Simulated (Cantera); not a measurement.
Source: NASA polynomial tables (part measured, part estimated), evaluated in Cantera. Values are per mole of reaction as written; species without (g) are pure solids or liquids, kept so even where they would boil at 1 bar. VN, VO: taken at fixed stoichiometry.

Question: Between 773 and 1023 K, where is each reaction favourable under standard conditions?
- 4 NO(g) + 5 H2(g) + 2 V2O3 → 5 H2O2(g) + 4 VN
- 4 V + 6 NO(g) → 2 V2O3 + 3 N2(g)
- 2 VO + 2 NO2(g) → N2O(g) + V2O5

Answer: 
- 4 NO(g) + 5 H2(g) + 2 V2O3 → 5 H2O2(g) + 4 VN: ΔG° is 833 kJ at 773 K and 947 kJ at 1023 K; it stays positive (K < 1). ΔH° is 475 kJ and ΔS° -461 J/K at 1023 K.
- 4 V + 6 NO(g) → 2 V2O3 + 3 N2(g): ΔG° is -2524 kJ at 773 K and -2383 kJ at 1023 K; it stays negative (K > 1). ΔH° is -2953 kJ and ΔS° -557 J/K at 1023 K.
- 2 VO + 2 NO2(g) → N2O(g) + V2O5: ΔG° is -516 kJ at 773 K and -474 kJ at 1023 K; it stays negative (K > 1). ΔH° is -598 kJ and ΔS° -122 J/K at 1023 K.
